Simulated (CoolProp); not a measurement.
Properties of CF3OCH3 (HFE-143m) at several states.

Computed with CoolProp (reference Helmholtz-energy equation of state, Akasaka 2012).

| T (K) | p (kPa) | phase | cp (kJ/(kg K)) | expansivity (1/kK) |
|---|---|---|---|---|
| 384.9 | 4740 | supercritical | 3.169 | ? |
| 335.5 | 146 | gas | ? | 3.238 |
| 316.9 | 114 | gas | ? | 3.420 |
| 351.8 | 7200 | liquid | ? | ? |

Problem. Some entries are withheld; supply them.

Solution. 
- 384.9, expansivity (1/kK): 25.83
- 335.5, cp (kJ/(kg K)): 0.9998
- 316.9, cp (kJ/(kg K)): 0.9669
- 351.8, cp (kJ/(kg K)): 1.611
- 351.8, expansivity (1/kK): 4.256
